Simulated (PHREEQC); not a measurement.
Part of a PHREEQC output (ion-association model, wateq4f.dat) (species under 1e-09 mol/kgw left out):

```
Initial solution 1.

-----------------------------Solution composition------------------------------

	Elements           Molality       Moles

	C(4)              3.105e-02   3.105e-02
	Cl                9.500e-04   9.500e-04
	Li                9.500e-04   9.500e-04
	Na                3.111e-02   3.111e-02

----------------------------Description of solution----------------------------

                                       pH  =   8.343      Charge balance
                                       pe  =   4.000
                        Activity of water  =   0.999
                 Ionic strength (mol/kgw)  =   3.198e-02
                       Mass of water (kg)  =   1.000e+00
                 Total alkalinity (eq/kg)  =   3.111e-02
                       Total CO2 (mol/kg)  =   3.105e-02
                       Temperature (°C)  =  10.00
                  Electrical balance (eq)  =   2.376e-15
 Percent error, 100*(Cat-|An|)/(Cat+|An|)  =   0.00
                               Iterations  =   7
                                  Total H  = 1.110428e+02
                                  Total O  = 5.559904e+01

----------------------------Distribution of species----------------------------

                                               Log       Log       Log    mole V
   Species          Molality    Activity  Molality  Activity     Gamma  cm³/mol

   OH-             7.628e-07   6.434e-07    -6.118    -6.192    -0.074     (0)
   H+              5.195e-09   4.542e-09    -8.284    -8.343    -0.058      0.00
   H2O             5.551e+01   9.989e-01     1.744    -0.000     0.000     18.02
C(4)          3.105e-02
   HCO3-           2.995e-02   2.563e-02    -1.524    -1.591    -0.068     (0)
   NaHCO3          3.739e-04   3.766e-04    -3.427    -3.424     0.003     (0)
   CO3-2           3.424e-04   1.835e-04    -3.465    -3.736    -0.271     (0)
   CO2             3.362e-04   3.387e-04    -3.473    -3.470     0.003     (0)
   NaCO3-          4.705e-05   4.026e-05    -4.327    -4.395    -0.068     (0)
Cl            9.500e-04
   Cl-             9.500e-04   8.022e-04    -3.022    -3.096    -0.073     (0)
Li            9.500e-04
   Li+             9.500e-04   8.162e-04    -3.022    -3.088    -0.066     (0)
Na            3.111e-02
   Na+             3.069e-02   2.613e-02    -1.513    -1.583    -0.070     (0)
   NaHCO3          3.739e-04   3.766e-04    -3.427    -3.424     0.003     (0)
   NaCO3-          4.705e-05   4.026e-05    -4.327    -4.395    -0.068     (0)

------------------------------Saturation indices-------------------------------

  Phase               SI** log IAP   log K(283 K,   1 atm)

  CO2(g)           -2.20     -3.47   -1.27  CO2
  H2(g)           -24.69    -27.77   -3.08  H2
  H2O(g)           -1.92     -0.00    1.92  H2O
  Halite           -6.22     -4.68    1.55  NaCl
  Nahcolite        -2.48     -3.17   -0.69  NaHCO3
  Natron           -4.98     -6.91   -1.92  Na2CO3:10H2O
  O2(g)           -39.18    -41.94   -2.77  O2
  Thermonatrite    -7.14     -6.90    0.23  Na2CO3:H2O
  Trona            -9.98    -10.08   -0.10  NaHCO3:Na2CO3:2H2O

**For a gas, SI = log10(fugacity). Fugacity = pressure * phi / 1 atm.
  For ideal gases, phi = 1.
```

**Question.** What share of the Na does its main species hold, and what mean charge does dissolved Na carry?

**Answer.** Na+ holds 99 % of the Na; over all its species the charge per Na is 0.98.

No solid was allowed to form. Species that the database lacks are ignored. Constants without temperature data keep their 25 °C values here. Rows of some solids may be left out of the saturation table. The pe isn't typed and stays at its default of 4, so the indices of metals, sulfur and redox gases mean little. Solids whose constants lack an enthalpy keep their 25 °C log K in the table.
